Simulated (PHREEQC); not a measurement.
PHREEQC input (ion-association model, phreeqc.dat):

```
SOLUTION 1
  temp 75
  units mol/kgw
  pH 7 charge
  C(4) 0.14
  K 0.28
  N(5) 0.0033
  Fe(3) 0.0011
END
```

Output (species under 1e-08 mol/kgw left out):

```
Initial solution 1.

-----------------------------Solution composition------------------------------

	Elements           Molality       Moles

	C(4)              1.400e-01   1.400e-01
	Fe(3)             1.100e-03   1.100e-03
	K                 2.800e-01   2.800e-01
	N(5)              3.300e-03   3.300e-03

----------------------------Description of solution----------------------------

                                       pH  =  10.531      Charge balance
                                       pe  =   4.000
    Specific Conductance (µS/cm,  75°C)  = 60900
                        Density (g/cm³)  =   0.99156
                               Volume (L)  =   1.02858
                        Activity of water  =   0.993
                 Ionic strength (mol/kgw)  =   4.045e-01
                       Mass of water (kg)  =   1.000e+00
                 Total alkalinity (eq/kg)  =   2.778e-01
                       Total CO2 (mol/kg)  =   1.400e-01
                       Temperature (°C)  =  75.00
                  Electrical balance (eq)  =  -1.789e-14
 Percent error, 100*(Cat-|An|)/(Cat+|An|)  =  -0.00
                               Iterations  =   9
                                  Total H  = 1.110434e+02
                                  Total O  = 5.595161e+01

----------------------------Distribution of species----------------------------

                                               Log       Log       Log    mole V
   Species          Molality    Activity  Molality  Activity     Gamma  cm³/mol

   OH-             1.110e-02   6.922e-03    -1.955    -2.160    -0.205     -3.07
   H2O             5.551e+01   9.926e-01     1.744    -0.003     0.000     18.48
C(4)          1.400e-01
   CO3-2           1.245e-01   2.690e-02    -0.905    -1.570    -0.665     -5.33
   HCO3-           1.549e-02   1.056e-02    -1.810    -1.976    -0.166     27.19
   CO2             5.990e-07   6.574e-07    -6.223    -6.182     0.040     37.08
Fe(3)         1.100e-03
   Fe(OH)4-        1.096e-03   7.473e-04    -2.960    -3.127    -0.166     (0)
   Fe(OH)3         3.960e-06   4.346e-06    -5.402    -5.362     0.040     (0)
K             2.800e-01
   K+              2.800e-01   1.771e-01    -0.553    -0.752    -0.199     10.49
N(5)          3.300e-03
   NO3-            3.300e-03   1.996e-03    -2.481    -2.700    -0.218     32.72

------------------------------Saturation indices-------------------------------

  Phase               SI** log IAP   log K(348 K,   1 atm)

  CO2(g)           -4.31     -6.18   -1.87  CO2
  Fe(OH)3(a)       -0.30      4.59    4.89  Fe(OH)3
  Goethite          7.11      4.59   -2.52  FeOOH
  H2(g)           -29.26    -32.40   -3.13  H2
  H2O(g)           -0.43     -0.00    0.42  H2O
  Hematite         16.44      9.18   -7.26  Fe2O3
  O2(g)           -10.67    -13.77   -3.10  O2

**For a gas, SI = log10(fugacity). Fugacity = pressure * phi / 1 atm.
  For ideal gases, phi = 1.
```

This is a speciation only: nothing precipitates in the calculation. Examples of supersaturated solids here: Hematite (slow to form), Goethite (slow to form). Others may be too. Constants without temperature data keep their 25 °C values here. Rows of some solids may be left out of the saturation table. The pe isn't typed and stays at its default of 4, so the indices of metals, sulfur and redox gases mean little. Solids whose constants lack an enthalpy keep their 25 °C log K in the table.
